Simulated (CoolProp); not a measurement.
A single-stage vapour-compression cycle with the fluid: evaporating at 320.15 K (dew point), condensing at 379.15 K (bubble point), superheat 0 K, subcooling 8 K, compressor efficiency 0.9, no pressure losses. The same conditions are run with several fluids, on thermodynamics alone (safety and materials aside).

Values from CoolProp's reference Helmholtz-energy equation of state of each fluid (isobutene: Lemmon 2005; water: Wagner 2002; R11: Jacobsen 1992; R1234ze(Z): Akasaka 2019; ethanol: Schroeder 2014; c-C4F8 (RC318): Platzer 1990). The equations of Platzer and Polt are older, rougher fits.

```csv
fluid,cooling COP,pressure ratio,discharge temperature (K),refrigerating effect (kJ/kg),volumetric capacity (kJ/m³)
isobutene,3.44,3.63,379.2,194,2670
water,3.94,?,604.6,2180,157
R11,4.06,4.33,383.7,124,1480
R1234ze(Z),3.63,4.28,379.4,?,?
ethanol,?,?,428.2,?,333
c-C4F8 (RC318),2.09,3.87,379.1,28.6,1530
```

Problem. Complete the blanks.

Solution. 
- water, pressure ratio: 11.8
- R1234ze(Z), refrigerating effect (kJ/kg): 118
- R1234ze(Z), volumetric capacity (kJ/m³): 2050
- ethanol, cooling COP: 4.35
- ethanol, pressure ratio: 10.8
- ethanol, refrigerating effect (kJ/kg): 748

The compression ends wet for: isobutene; c-C4F8 (RC318).
